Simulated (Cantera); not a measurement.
A freely propagating, adiabatic, planar premixed flame of C2H4 : O2 : N2 = 1 : 3.12 : 11.8 (molar parts), equivalence ratio 0.96, unburnt at 723 K and 940000 Pa; mixture-averaged transport, grid criteria slope 0.08 and curve 0.16, no radiation.

Cantera simulation using GRI-Mech 3.0 (53 species, 325 reactions); the numbers are that mechanism's predictions, not measurements. GRI-Mech 3.0 was tuned for natural gas; its chemistry of ethylene as a main component is partial and can be far from experiment. Burning velocities carry a grid error of a few per cent, more on coarse grids.

**Question.** What does this change do: inlet temperature 723 to 550 K?

**Answer.** 
```csv
quantity,before,after
laminar burning velocity,237 cm/s,133 cm/s
thermal thickness,0.0307 mm,0.0339 mm
peak x(CH2),8.07e-5,5.87e-5
peak x(C2H2),0.00185,0.00149
peak x(CH3),0.000865,0.000702
```
